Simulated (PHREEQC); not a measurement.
PHREEQC input (ion-association model, wateq4f.dat):

```
SOLUTION 1
  temp 61
  units mmol/kgw
  pH 7 charge
  F 16.54
  N(-3) 0.54
END
```

Output (species under 1e-08 mol/kgw left out):

```
Initial solution 1.

-----------------------------Solution composition------------------------------

	Elements           Molality       Moles

	F                 1.654e-02   1.654e-02
	N(-3)             5.400e-04   5.400e-04

----------------------------Description of solution----------------------------

                                       pH  =   2.709      Charge balance
                                       pe  =   4.000
                        Activity of water  =   1.000
                 Ionic strength (mol/kgw)  =   2.607e-03
                       Mass of water (kg)  =   1.000e+00
                 Total alkalinity (eq/kg)  =  -1.600e-02
                       Temperature (°C)  =  61.00
                  Electrical balance (eq)  =  -1.430e-16
 Percent error, 100*(Cat-|An|)/(Cat+|An|)  =  -0.00
                               Iterations  =   8
                                  Total H  = 1.110306e+02
                                  Total O  = 5.550622e+01

----------------------------Distribution of species----------------------------

                                               Log       Log       Log    mole V
   Species          Molality    Activity  Molality  Activity     Gamma  cm³/mol

   H+              2.067e-03   1.955e-03    -2.685    -2.709    -0.024      0.00
   H2O             5.551e+01   9.997e-01     1.744    -0.000     0.000     18.33
F             1.654e-02
   HF              1.355e-02   1.355e-02    -1.868    -1.868     0.000     (0)
   F-              2.461e-03   2.316e-03    -2.609    -2.635    -0.026     (0)
   HF2-            1.466e-04   1.380e-04    -3.834    -3.860    -0.026     (0)
   H2F2            1.201e-04   1.201e-04    -3.921    -3.920     0.000     (0)
N(-3)         5.400e-04
   NH4+            5.400e-04   5.084e-04    -3.268    -3.294    -0.026     (0)

------------------------------Saturation indices-------------------------------

  Phase               SI** log IAP   log K(334 K,   1 atm)

  H2(g)           -13.42    -16.71   -3.29  H2
  H2O(g)           -0.68     -0.00    0.68  H2O
  NH3(g)           -9.97     -8.85    1.12  NH3
  O2(g)           -45.53    -48.60   -3.07  O2

**For a gas, SI = log10(fugacity). Fugacity = pressure * phi / 1 atm.
  For ideal gases, phi = 1.
```

This is a speciation only: nothing precipitates in the calculation. Constants without temperature data keep their 25 °C values here. Rows of some solids may be left out of the saturation table. The pe isn't typed and stays at its default of 4, so the indices of metals, sulfur and redox gases mean little. Solids whose constants lack an enthalpy keep their 25 °C log K in the table.
